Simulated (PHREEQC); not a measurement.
Part of a PHREEQC output (ion-association model, phreeqc.dat) (species under 1e-09 mol/kgw left out):

```
Initial solution 1.

-----------------------------Solution composition------------------------------

	Elements           Molality       Moles

	Cl                3.000e-01   3.000e-01
	Cu(2)             1.500e-01   1.500e-01
	S(6)              5.500e-01   5.500e-01

----------------------------Description of solution----------------------------

                                       pH  =   0.355      Charge balance
                                       pe  =   4.000
    Specific Conductance (µS/cm,  53°C)  = 281722
                        Density (g/cm³)  =   1.03898
                               Volume (L)  =   1.03381
                        Activity of water  =   0.974
                 Ionic strength (mol/kgw)  =   9.456e-01
                       Mass of water (kg)  =   1.000e+00
                 Total alkalinity (eq/kg)  =  -1.100e+00
                       Temperature (°C)  =  53.00
                           Pressure (atm)  = 100.00
                  Electrical balance (eq)  =   2.611e-11
 Percent error, 100*(Cat-|An|)/(Cat+|An|)  =   0.00
                               Iterations  =  11
                                  Total H  = 1.121124e+02
                                  Total O  = 5.770622e+01

----------------------------Distribution of species----------------------------

                                               Log       Log       Log    mole V
   Species          Molality    Activity  Molality  Activity     Gamma  cm³/mol

   H+              5.998e-01   4.417e-01    -0.222    -0.355    -0.133      0.00
   H2O             5.551e+01   9.739e-01     1.744    -0.012     0.000     18.18
Cl            3.000e-01
   Cl-             2.540e-01   1.520e-01    -0.595    -0.818    -0.223     19.23
   CuCl+           4.217e-02   2.502e-02    -1.375    -1.602    -0.227     -2.26
   CuCl2           1.888e-03   2.348e-03    -2.724    -2.629     0.095     54.16
   CuCl3-          4.406e-06   2.615e-06    -5.356    -5.583    -0.227     (0)
   CuCl4-2         2.410e-08   3.869e-09    -7.618    -8.412    -0.794     (0)
Cu(2)         1.500e-01
   Cu+2            8.992e-02   1.766e-02    -1.046    -1.753    -0.707    -24.46
   CuCl+           4.217e-02   2.502e-02    -1.375    -1.602    -0.227     -2.26
   CuSO4           1.602e-02   1.991e-02    -1.795    -1.701     0.095     15.57
   CuCl2           1.888e-03   2.348e-03    -2.724    -2.629     0.095     54.16
   CuCl3-          4.406e-06   2.615e-06    -5.356    -5.583    -0.227     (0)
   CuCl4-2         2.410e-08   3.869e-09    -7.618    -8.412    -0.794     (0)
S(6)          5.500e-01
   HSO4-           5.002e-01   3.865e-01    -0.301    -0.413    -0.112     42.04
   SO4-2           3.383e-02   4.978e-03    -1.471    -2.303    -0.832     20.38
   CuSO4           1.602e-02   1.991e-02    -1.795    -1.701     0.095     15.57

------------------------------Saturation indices-------------------------------

  Phase               SI** log IAP   log K(326 K, 100 atm)

  H2(g)            -8.83    -12.02   -3.18  H2
  H2O(g)           -0.83     -0.01    0.82  H2O
  O2(g)           -57.10    -60.19   -3.09  O2

**For a gas, SI = log10(fugacity). Fugacity = pressure * phi / 1 atm.
  For ideal gases, phi = 1.
```

Task: What share of the S does its main species hold, and what mean charge does dissolved S carry?

Result: HSO4- holds 91 % of the S; over all its species the charge per S is -1.03.

This is a speciation only: nothing precipitates in the calculation. Caution: at this ionic strength the ion-association model is outside its range; a Pitzer model would be the better tool where its parameters exist. Under pressure, the constants of complexes without a molar volume in the database are unreliable. Constants without temperature data keep their 25 °C values here. Rows of some solids may be left out of the saturation table. The pe isn't typed and stays at its default of 4, so the indices of metals, sulfur and redox gases mean little. The printed conductance leaves out ions that have no diffusion coefficient in the database. Solids whose constants lack an enthalpy keep their 25 °C log K in the table. Solids without a molar volume get a wrong pressure term in the table.
